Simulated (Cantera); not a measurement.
Predominance diagram of Mg at 327 °C against the partial pressures of O₂ and Cl₂ (log10, bar). Standard-state values (1 bar) from the NASA 1993 polynomials, evaluated with Cantera. Candidates: Mg(s), MgCl₂(s), MgO(s). Only these pure phases compete in this equilibrium. Not in the tables: oxide halides.

Problem. Which phase is stable at these pairs, and which metal-bearing vapour leads over it? (-17.9, 1); (1, -9.5); (-14.4, -11.5); (-4.1, -11.5); (-5.9, 1); (-19.6, -9.5); (-19.6, -11.5)

Solution. 
```json
[
 {"log p(O₂)": "-17.9", "log p(Cl₂)": "1", "phase": "MgCl₂(s)", "chief vapour": "MgCl₂", "log p (bar)": "-12.1"},
 {"log p(O₂)": "1", "log p(Cl₂)": "-9.5", "phase": "MgO(s)", "chief vapour": "MgCl₂", "log p (bar)": "-21.4"},
 {"log p(O₂)": "-14.4", "log p(Cl₂)": "-11.5", "phase": "MgO(s)", "chief vapour": "MgCl₂", "log p (bar)": "-15.7"},
 {"log p(O₂)": "-4.1", "log p(Cl₂)": "-11.5", "phase": "MgO(s)", "chief vapour": "MgCl₂", "log p (bar)": "-20.9"},
 {"log p(O₂)": "-5.9", "log p(Cl₂)": "1", "phase": "MgCl₂(s)", "chief vapour": "MgCl₂", "log p (bar)": "-12.1"},
 {"log p(O₂)": "-19.6", "log p(Cl₂)": "-9.5", "phase": "MgCl₂(s)", "chief vapour": "MgCl₂", "log p (bar)": "-12.1"},
 {"log p(O₂)": "-19.6", "log p(Cl₂)": "-11.5", "phase": "MgO(s)", "chief vapour": "MgCl₂", "log p (bar)": "-13.1"}
]
```
